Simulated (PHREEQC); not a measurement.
A made-up water analysis in mg/kgw, 20 °C, pH 6.76, pe -1.6:

```tsv
constituent	mg/kgw
Na	600
K	506
Ca	94.9
Mg	36.6
Cl	826
S(6) as SO4	424
Alkalinity as HCO3	869
N(-3) as NH4	0.134
Ba	2.75
```

Valence states are taken as typed.

The numbers come from PHREEQC with the ion-association model, phreeqc.dat.

Precipitation was switched off in this run.

### Question
Order these Mg species by the share of Mg that they hold, largest first: Mg+2, MgSO4, MgHCO3+.

### Answer
Mg+2 (81 %), MgSO4 (13 %), MgHCO3+ (6.3 %)

The pH is 6.76 and the ionic strength 0.0517 mol/kgw. The solution is supersaturated, for example in Barite, so a real one may precipitate; this is no full list. Species that the database lacks are ignored.
